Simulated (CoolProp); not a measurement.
The fluid at 293.15 K and 0.0171 MPa is compressed adiabatically to 0.119 MPa with isentropic efficiency 0.9. The same conditions are run with several fluids, on thermodynamics alone (safety and materials aside).

Computed with CoolProp (reference Helmholtz-energy equation of state of each fluid (acetone: Lemmon 2006; R1123: Akasaka 2020; R143a: Lemmon and Jacobsen 2000; R404A: Lemmon 2003; C3F8 (R218): Lemmon 2006)). Blends and air are pseudo-pure fits.

Q: Rank acetone, R1123, R143a, R404A, C3F8 (R218) by work (kJ/kg), highest first.

A: acetone (98.3), R1123 (71.6), R143a (68.8), R404A (58.8), C3F8 (R218) (29.3)

| fluid | final temperature (K) | final density (kg/m³) |
|---|---|---|
| acetone | 367.9 | 2.34 |
| R1123 | 373.4 | 3.16 |
| R143a | 363.7 | 3.34 |
| R404A | 358.6 | 3.94 |
| C3F8 (R218) | 330.2 | 8.29 |
